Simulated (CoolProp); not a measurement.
A single-stage vapour-compression cycle with CF3OCH3 (HFE-143m): evaporating at 285.15 K (dew point), condensing at 322.15 K (bubble point), superheat 8 K, subcooling 0 K, compressor efficiency 0.7, no pressure losses. Each further row changes one setting.

Model: reference Helmholtz-energy equation of state, Akasaka 2012, in CoolProp.

| case | cooling COP | pressure ratio | discharge temperature (K) | refrigerating effect (kJ/kg) | volumetric capacity (kJ/m³) |
|---|---|---|---|---|---|
| as stated | 4.33 | 2.85 | 338.1 | 142 | 2500 |
| evaporating temperature 290.15 K | 5.23 | 2.43 | 336.8 | 145 | 2990 |
| condensing temperature 317.15 K | 5.19 | 2.51 | 332.4 | 149 | 2640 |
| subcooling 5 K | 4.57 | 2.85 | 338.1 | 149 | 2640 |
| superheat 18 K | 4.40 | 2.85 | 348.3 | 152 | 2560 |
| compressor efficiency 0.6 | 3.71 | 2.85 | 342.7 | 142 | 2500 |
